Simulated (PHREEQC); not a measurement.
PHREEQC input (ion-association model, phreeqc.dat):

```
SOLUTION 1
  temp 25
  units mmol/kgw
  pH 7 charge
  N(5) 82
  Cu(2) 41
  S(6) 0.097
  B 0.76
END
```

Output (species under 1e-12 mol/kgw left out):

```
Initial solution 1.

-----------------------------Solution composition------------------------------

	Elements           Molality       Moles

	B                 7.600e-04   7.600e-04
	Cu(2)             4.100e-02   4.100e-02
	N(5)              8.200e-02   8.200e-02
	S(6)              9.700e-05   9.700e-05

----------------------------Description of solution----------------------------

                                       pH  =   3.793      Charge balance
                                       pe  =   4.000
    Specific Conductance (µS/cm,  25°C)  = 7904
                        Density (g/cm³)  =   1.00335
                               Volume (L)  =   1.00438
                        Activity of water  =   0.998
                 Ionic strength (mol/kgw)  =   1.231e-01
                       Mass of water (kg)  =   1.000e+00
                 Total alkalinity (eq/kg)  =  -1.940e-04
                       Temperature (°C)  =  25.00
                  Electrical balance (eq)  =   1.225e-15
 Percent error, 100*(Cat-|An|)/(Cat+|An|)  =   0.00
                               Iterations  =   9
                                  Total H  = 1.110149e+02
                                  Total O  = 5.575489e+01

----------------------------Distribution of species----------------------------

                                               Log       Log       Log    mole V
   Species          Molality    Activity  Molality  Activity     Gamma  cm³/mol

   H+              1.972e-04   1.611e-04    -3.705    -3.793    -0.088      0.00
   OH-             8.407e-11   6.268e-11   -10.075   -10.203    -0.128     -3.67
   H2O             5.551e+01   9.979e-01     1.744    -0.001     0.000     18.07
B             7.600e-04
   H3BO3           7.600e-04   7.818e-04    -3.119    -3.107     0.012     39.23
   H2BO3-          3.627e-09   2.792e-09    -8.440    -8.554    -0.114     (0)
Cu(2)         4.100e-02
   Cu+2            4.095e-02   1.546e-02    -1.388    -1.811    -0.423    -25.90
   CuSO4           4.988e-05   5.131e-05    -4.302    -4.290     0.012     13.09
   CuOH+           1.269e-06   9.571e-07    -5.897    -6.019    -0.122     (0)
   Cu2(OH)2+2      1.142e-06   4.009e-07    -5.942    -6.397    -0.455     (0)
   Cu(OH)2         1.204e-08   1.238e-08    -7.919    -7.907     0.012     (0)
N(5)          8.200e-02
   NO3-            8.200e-02   6.037e-02    -1.086    -1.219    -0.133     29.80
S(6)          9.700e-05
   CuSO4           4.988e-05   5.131e-05    -4.302    -4.290     0.012     13.09
   SO4-2           4.679e-05   1.626e-05    -4.330    -4.789    -0.459     15.72
   HSO4-           3.309e-07   2.547e-07    -6.480    -6.594    -0.114     40.57

------------------------------Saturation indices-------------------------------

  Phase               SI** log IAP   log K(298 K,   1 atm)

  H2(g)           -15.63    -18.74   -3.10  H2
  H2O(g)           -1.50     -0.00    1.50  H2O
  O2(g)           -52.02    -54.91   -2.89  O2

**For a gas, SI = log10(fugacity). Fugacity = pressure * phi / 1 atm.
  For ideal gases, phi = 1.
```

Precipitation was switched off in this run. Rows of some solids may be left out of the saturation table. The pe isn't typed and stays at its default of 4, so the indices of metals, sulfur and redox gases mean little.
